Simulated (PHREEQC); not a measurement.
PHREEQC input (ion-association model, wateq4f.dat):

```
SOLUTION 1
  temp 72
  units mmol/kgw
  pH 7 charge
  F 6.348
  Ag 6.2
  B 0.037
END
```

Output:

```
Initial solution 1.

-----------------------------Solution composition------------------------------

	Elements           Molality       Moles

	Ag                6.200e-03   6.200e-03
	B                 3.700e-05   3.700e-05
	F                 6.348e-03   6.348e-03

----------------------------Description of solution----------------------------

                                       pH  =   5.187      Charge balance
                                       pe  =   4.000
                        Activity of water  =   1.000
                 Ionic strength (mol/kgw)  =   6.169e-03
                       Mass of water (kg)  =   1.000e+00
                 Total alkalinity (eq/kg)  =  -1.480e-04
                       Temperature (°C)  =  72.00
                  Electrical balance (eq)  =   8.953e-16
 Percent error, 100*(Cat-|An|)/(Cat+|An|)  =   0.00
                               Iterations  =   5
                                  Total H  = 1.110127e+02
                                  Total O  = 5.550633e+01

----------------------------Distribution of species----------------------------

                                               Log       Log       Log    mole V
   Species          Molality    Activity  Molality  Activity     Gamma  cm³/mol

   H+              7.049e-06   6.495e-06    -5.152    -5.187    -0.036      0.00
   OH-             2.865e-08   2.611e-08    -7.543    -7.583    -0.040     (0)
   H2O             5.551e+01   9.998e-01     1.744    -0.000     0.000     18.45
Ag            6.200e-03
   Ag+             6.162e-03   5.623e-03    -2.210    -2.250    -0.040     (0)
   AgF             3.771e-05   3.777e-05    -4.424    -4.423     0.001     (0)
   AgOH            8.643e-10   8.656e-10    -9.063    -9.063     0.001     (0)
   Ag(OH)2-        1.460e-16   1.332e-16   -15.836   -15.875    -0.040     (0)
B             3.700e-05
   H3BO3           3.634e-05   3.639e-05    -4.440    -4.439     0.001     (0)
   BF2(OH)2-       5.078e-07   4.617e-07    -6.294    -6.336    -0.041     (0)
   BF(OH)3-        1.369e-07   1.245e-07    -6.863    -6.905    -0.041     (0)
   BF3OH-          9.668e-09   8.791e-09    -8.015    -8.056    -0.041     (0)
   H2BO3-          7.439e-09   6.764e-09    -8.128    -8.170    -0.041     (0)
   BF4-            1.363e-09   1.239e-09    -8.866    -8.907    -0.041     (0)
F             6.348e-03
   F-              6.165e-03   5.619e-03    -2.210    -2.250    -0.040     (0)
   HF              1.368e-04   1.370e-04    -3.864    -3.863     0.001     (0)
   AgF             3.771e-05   3.777e-05    -4.424    -4.423     0.001     (0)
   HF2-            3.683e-06   3.357e-06    -5.434    -5.474    -0.040     (0)
   BF2(OH)2-       5.078e-07   4.617e-07    -6.294    -6.336    -0.041     (0)
   BF(OH)3-        1.369e-07   1.245e-07    -6.863    -6.905    -0.041     (0)
   BF3OH-          9.668e-09   8.791e-09    -8.015    -8.056    -0.041     (0)
   H2F2            7.794e-09   7.805e-09    -8.108    -8.108     0.001     (0)
   BF4-            1.363e-09   1.239e-09    -8.866    -8.907    -0.041     (0)
H(0)          3.981e-22
   H2              1.990e-22   1.993e-22   -21.701   -21.700     0.001     (0)
O(0)          2.653e-36
   O2              1.326e-36   1.328e-36   -35.877   -35.877     0.001     (0)

------------------------------Saturation indices-------------------------------

  Phase               SI** log IAP   log K(345 K,   1 atm)

  Ag2O             -5.66      5.87   11.54  Ag2O
  AgF:4H2O         -5.48     -4.50    0.98  AgF:4H2O
  AgMetal           4.74     -6.25  -10.99  Ag
  H2(g)           -18.37    -21.70   -3.33  H2
  H2O(g)           -0.46     -0.00    0.46  H2O
  O2(g)           -32.78    -35.88   -3.09  O2

**For a gas, SI = log10(fugacity). Fugacity = pressure * phi / 1 atm.
  For ideal gases, phi = 1.
```

Precipitation was switched off in this run. Constants without temperature data keep their 25 °C values here. Real BF4- forms and hydrolyses slowly; the run takes it at equilibrium. Rows of some solids may be left out of the saturation table. The pe isn't typed and stays at its default of 4, so the indices of metals, sulfur and redox gases mean little. Solids whose constants lack an enthalpy keep their 25 °C log K in the table.
